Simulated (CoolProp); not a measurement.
A simple Rankine cycle with 1-butene: condensing at 291.15 K, boiler at 1.47 MPa, turbine inlet 365.2 K, turbine efficiency 0.65, pump efficiency 0.8, no recuperator. Each further row changes one setting.

Values from CoolProp's reference Helmholtz-energy equation of state, Lemmon 2005. It is a short technical equation, of lower accuracy than the large ones.

```
case                             thermal efficiency (%)  net work (kJ/kg)  heat in (kJ/kg)  turbine exit temperature (K)  volume ratio over the turbine
-------------------------------  ----------------------  ----------------  ---------------  ----------------------------  -----------------------------
as stated                                          10.4              46.8              452                         313.6                           6.67
turbine inlet 385.2 K                              10.5              52.0              496                         337.0                            [?]
condensing temperature 283.15 K                    11.4              53.7              470                         307.9                           8.63
boiler pressure 1.03 MPa                            8.8              41.2              470                         327.7                           4.39
turbine efficiency 0.55                             8.7               [?]              452                           [?]                           6.79
```

### Question
Complete the blanks.

### Answer

- turbine inlet 385.2 K, volume ratio over the turbine: 6.42
- turbine efficiency 0.55, net work (kJ/kg): 39.2
- turbine efficiency 0.55, turbine exit temperature (K): 318.1
